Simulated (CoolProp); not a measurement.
A single-stage vapour-compression cycle with CHF3 (R23): evaporating at 201.15 K (dew point), condensing at 233.15 K (bubble point), superheat 0 K, subcooling 0 K, compressor efficiency 0.75, no pressure losses. Each further row changes one setting.

Computed with CoolProp (reference Helmholtz-energy equation of state, Penoncello 2003).

```json
[
 {"case": "as stated", "cooling COP": "3.99", "pressure ratio": "4.04", "discharge temperature (K)": "278.1", "refrigerating effect (kJ/kg)": "189", "volumetric capacity (kJ/m³)": "1470"},
 {"case": "evaporating temperature 206.15 K", "cooling COP": "4.97", "pressure ratio": "…", "discharge temperature (K)": "269.2", "refrigerating effect (kJ/kg)": "191", "volumetric capacity (kJ/m³)": "…"},
 {"case": "condensing temperature 228.15 K", "cooling COP": "4.87", "pressure ratio": "3.34", "discharge temperature (K)": "266.9", "refrigerating effect (kJ/kg)": "196", "volumetric capacity (kJ/m³)": "1530"},
 {"case": "subcooling 5 K", "cooling COP": "4.14", "pressure ratio": "4.04", "discharge temperature (K)": "278.1", "refrigerating effect (kJ/kg)": "196", "volumetric capacity (kJ/m³)": "1530"},
 {"case": "superheat 10 K", "cooling COP": "…", "pressure ratio": "4.04", "discharge temperature (K)": "…", "refrigerating effect (kJ/kg)": "196", "volumetric capacity (kJ/m³)": "1440"},
 {"case": "compressor efficiency 0.65", "cooling COP": "3.46", "pressure ratio": "4.04", "discharge temperature (K)": "287.4", "refrigerating effect (kJ/kg)": "189", "volumetric capacity (kJ/m³)": "1470"}
]
```

What belongs in the gaps?


- evaporating temperature 206.15 K, pressure ratio: 3.14
- evaporating temperature 206.15 K, volumetric capacity (kJ/m³): 1890
- superheat 10 K, cooling COP: 3.90
- superheat 10 K, discharge temperature (K): 291.0
